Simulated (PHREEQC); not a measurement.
# Arsenic or selenium liquor

A solution holds 0.015 mol Na2HAsO4 and 0.0061 mol CaCl2 per kg of water, at 25 °C. Closed to the air; pH follows from the charge balance.

Computed with PHREEQC (ion-association model, wateq4f.dat).

This is a speciation only: nothing precipitates in the calculation.

Problem. Predict the pH, ionic strength.

Solution. pH 9.01; ionic strength 0.0634 mol/kgw.

Examples of supersaturated solids here: Ca3(AsO4)2:4w. Others may be too. Complexes and solids missing from the database can't appear. The database has no arsenate complexes of Ca.
